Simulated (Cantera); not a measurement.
Mixture: C2H4 : O2 : N2 = 1 : 2.14 : 8.06 (molar parts), equivalence ratio 1.4, at 300000 Pa, adiabatic and at constant pressure. Ignition delay is the time to a rise of 400 K.

Computed with Cantera and GRI-Mech 3.0 (53 species, 325 reactions). GRI-Mech 3.0 was tuned for natural gas; its chemistry of ethylene as a main component is partial and can be far from experiment. Where the delays flatten at high temperature, the 400 K rule measures the pace of heat release, not the induction time.

**Question.** What does this change do: pressure from 300000 Pa to 500000 Pa?

**Answer.** 
```csv
quantity,before,after
delay at 1198 K,0.712 ms,0.827 ms
delay at 1348 K,36.5 µs,33.1 µs
delay at 1498 K,11.6 µs,7.95 µs
delay at 1648 K,6.15 µs,3.93 µs
delay at 1798 K,3.90 µs,2.43 µs
apparent activation energy between 1723 and 1873 K,72 kJ/mol,75 kJ/mol
```

**Question.** What does this change do: 1 parts H2 added?

**Answer.** 
```csv
quantity,before,after
delay at 1198 K,0.712 ms,0.176 ms
delay at 1348 K,36.5 µs,16.5 µs
delay at 1498 K,11.6 µs,6.85 µs
delay at 1648 K,6.15 µs,4.08 µs
delay at 1798 K,3.90 µs,2.81 µs
```
